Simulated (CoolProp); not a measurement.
1-butene at 257.91 K and 0.0391 MPa is throttled through a valve to 0.0233 MPa with no heat exchange. Each further row changes one setting.

Computed with CoolProp (reference Helmholtz-energy equation of state, Lemmon 2005). It is a short technical equation, of lower accuracy than the large ones.

| case | temperature change (K) | final density (kg/m³) |
|---|---|---|
| as stated | [?] | [?] |
| outlet pressure 0.00699 MPa | [?] | [?] |
| outlet pressure 0.0303 MPa | [?] | [?] |

**Question.** Fill in the missing entries.

**Answer.** 
- as stated, temperature change (K): -0.8
- as stated, final density (kg/m³): 0.618
- outlet pressure 0.00699 MPa, temperature change (K): -1.6
- outlet pressure 0.00699 MPa, final density (kg/m³): 0.185
- outlet pressure 0.0303 MPa, temperature change (K): -0.4
- outlet pressure 0.0303 MPa, final density (kg/m³): 0.805
